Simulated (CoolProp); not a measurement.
A single-stage vapour-compression cycle with the fluid: evaporating at 314.15 K (dew point), condensing at 349.15 K (bubble point), superheat 10 K, subcooling 2 K, compressor efficiency 0.9, no pressure losses. The same conditions are run with several fluids, on thermodynamics alone (safety and materials aside).

The numbers come from the reference Helmholtz-energy equation of state of each fluid (vinyl chloride: Thol 2022; diethyl ether: Thol 2014; n-heptane: Span 2003; n-hexane: Thol 2019; tetrahydrofuran: Fiedler 2023; ethanol: Schroeder 2014) in CoolProp.

```json
[
 {"fluid": "vinyl chloride", "cooling COP": "6.99", "pressure ratio": "2.30", "discharge temperature (K)": "374.1", "refrigerating effect (kJ/kg)": "264", "volumetric capacity (kJ/m³)": "4180"},
 {"fluid": "diethyl ether", "cooling COP": "7.08", "pressure ratio": "2.85", "discharge temperature (K)": "352.4", "refrigerating effect (kJ/kg)": "289", "volumetric capacity (kJ/m³)": "1060"},
 {"fluid": "n-heptane", "cooling COP": "7.19", "pressure ratio": "3.87", "discharge temperature (K)": "349.2", "refrigerating effect (kJ/kg)": "294", "volumetric capacity (kJ/m³)": "143"},
 {"fluid": "n-hexane", "cooling COP": "7.15", "pressure ratio": "3.27", "discharge temperature (K)": "349.2", "refrigerating effect (kJ/kg)": "293", "volumetric capacity (kJ/m³)": "371"},
 {"fluid": "tetrahydrofuran", "cooling COP": "7.44", "pressure ratio": "3.32", "discharge temperature (K)": "367.2", "refrigerating effect (kJ/kg)": "385", "volumetric capacity (kJ/m³)": "437"},
 {"fluid": "ethanol", "cooling COP": "7.40", "pressure ratio": "4.89", "discharge temperature (K)": "395.0", "refrigerating effect (kJ/kg)": "828", "volumetric capacity (kJ/m³)": "269"}
]
```

The compression ends wet for: n-heptane; n-hexane.
